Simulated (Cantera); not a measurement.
A freely propagating, adiabatic, planar premixed flame of C₂H₄ : O₂ : N₂ = 1 : 2.31 : 9.92 (molar parts), equivalence ratio 1.3, unburnt at 675 K and 1000000 Pa; mixture-averaged transport, grid criteria slope 0.08 and curve 0.16, no radiation.

Cantera simulation using GRI-Mech 3.0 (53 species, 325 reactions); the numbers are that mechanism's predictions, not measurements. GRI-Mech 3.0 was tuned for natural gas; its chemistry of ethylene as a main component is partial and can be far from experiment. Burning velocities carry a grid error of a few per cent, more on coarse grids.

Question: How do the results move with these cheaper or finer settings: unity-Lewis-number transport; multicomponent transport; multicomponent+Soret transport; grid criteria slope 0.5, curve 1; grid criteria slope 0.25, curve 0.5; grid criteria slope 0.03, curve 0.06?

Answer: 
| setting | laminar burning velocity | thermal thickness | peak x(CH₃) | peak x(C₂H₆) | grid points |
|---|---|---|---|---|---|
| as above | 186 cm/s | 0.0297 mm | 0.00118 | 0.000271 | 149 |
| unity-Lewis-number transport | 140 cm/s | 0.0333 mm | 0.000903 | 0.000136 | 149 |
| multicomponent transport | 186 cm/s | 0.0301 mm | 0.00118 | 0.000273 | 149 |
| multicomponent+Soret transport | 185 cm/s | 0.0300 mm | 0.00116 | 0.000259 | 151 |
| grid criteria slope 0.5, curve 1 | 199 cm/s | 0.0344 mm | 0.00117 | 0.000253 | 38 |
| grid criteria slope 0.25, curve 0.5 | 191 cm/s | 0.0314 mm | 0.00117 | 0.000263 | 63 |
| grid criteria slope 0.03, curve 0.06 | 185 cm/s | 0.0292 mm | 0.00118 | 0.000273 | 349 |
The base run took about 16 core-seconds (a rough figure).
Unity Lewis numbers drop preferential diffusion, which matters most where H2 and H carry the flame; Soret adds thermal diffusion.
